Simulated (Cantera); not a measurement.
A Cantera script and what it prints.

```python
import numpy as np
import cantera as ct

gas_names = """
    NO
""".split()
cond_names = """
    CrN(s) Cr2O3(s) Cr2O3(L) Cr(cr) Cr(L)
""".split()


# ... load() reads the species with a 1 bar reference pressure and builds the phases ...
species = {s.name: s for s in load("nasa_gas.yaml", gas_names) + load("nasa_condensed.yaml", cond_names)}
# Each term lists the table entries of one substance; the one whose range holds T is used.
reactions = {
    '3 CrN + Cr2O3 = 3 NO(g) + 5 Cr':
        [(-3, ['CrN(s)']), (-1, ['Cr2O3(s)', 'Cr2O3(L)']), (3, ['NO']), (5, ['Cr(cr)', 'Cr(L)'])],
}


def pick(names, T):
    return next(species[n] for n in names if species[n].thermo.min_temp <= T <= species[n].thermo.max_temp)


results = []
for label, terms in reactions.items():
    print(label)
    print("     T/K   dH/kJ  dS/(J/K)   dG/kJ   log10 K")
    for T in [300, 575, 725, 875, 1025, 1175, 1325]:
        used = [(nu, pick(names, T)) for nu, names in terms]
        dH = sum(nu * s.thermo.h(T) for nu, s in used) / 1e6
        dS = sum(nu * s.thermo.s(T) for nu, s in used) / 1e3
        dG = dH - T * dS / 1e3
        logK = -dG * 1e6 / (ct.gas_constant * T * np.log(10))
        results.append((label, T, dH, dS, dG, logK, [s.name for _, s in used]))
        print(f"{T:8g} {dH:8.1f} {dS:8.1f} {dG:8.1f} {logK:8.2f}")
```

It prints:

```
3 CrN + Cr2O3 = 3 NO(g) + 5 Cr
     T/K   dH/kJ  dS/(J/K)   dG/kJ   log10 K
     300   1760.6    558.5   1593.1  -277.38
     575   1748.0    527.6   1444.7  -131.23
     725   1742.4    518.9   1366.2   -98.43
     875   1737.3    512.5   1288.9   -76.94
    1025   1733.2    508.2   1212.3   -61.78
    1175   1730.4    505.6   1136.3   -50.51
    1325   1729.2    504.6   1060.6   -41.81
```

Cantera with NASA thermochemical tables; ideal gases at 1 bar, condensed phases pure. Condensed species are held in their standard states even where they would react or evaporate.
